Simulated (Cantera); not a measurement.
# Thermodynamics of silicon oxide and oxynitride deposition, feed HMDSO + CO₂ + N₂O

A closed system holds: 1 mol HMDSO, a varied amount of CO₂, 12 mol N₂O, at 0.000330 bar.

Method: chemical equilibrium by Gibbs-energy minimisation in Cantera with the NASA 1993 tables (ideal gas, pure condensed phases). Candidate condensed phases: C, C₆H₆, C₇H₈, C₈H₁₈, H₂O, Si, SiC, SiO₂, Si₂N₂O, Si₃N₄; 151 gas species. The feed counts by its element totals alone. The tables hold silica as quartz up to 1696 K and as liquid above; real silica turns to tridymite and cristobalite and melts near 1996 K. The numbers say what is thermodynamically allowed, not how fast it happens.

Stable condensed phases:

```
T in K \ n(CO₂) in mol
         2.7 3.1 3.7 4.4 5.2 6.1 7.2 8.5  10  12  14
   1950    A   B   B   B   B   B   B   B   B   B   B
   1850    B   B   B   B   B   B   B   B   B   B   B
   1750    B   B   B   B   B   B   B   B   B   B   B
   1650    B   B   B   B   B   B   B   B   B   B   B
   1550    B   B   B   B   B   B   B   B   B   B   B
   1450    B   B   B   B   B   B   B   B   B   B   B
   1350    B   B   B   B   B   B   B   B   B   B   B
   1250    B   B   B   B   B   B   B   B   B   B   B
   1150    B   B   B   B   B   B   B   B   B   B   B
   1050    B   B   B   B   B   B   B   B   B   B   B
    950    B   B   B   B   B   B   B   B   B   B   B
    850    B   B   B   B   B   B   B   B   B   B   B
    750    B   B   B   B   B   B   B   B   B   B   B
    650    C   C   C   B   B   B   B   B   B   B   B
```

A: gas only; B: SiO₂; C: C + SiO₂.
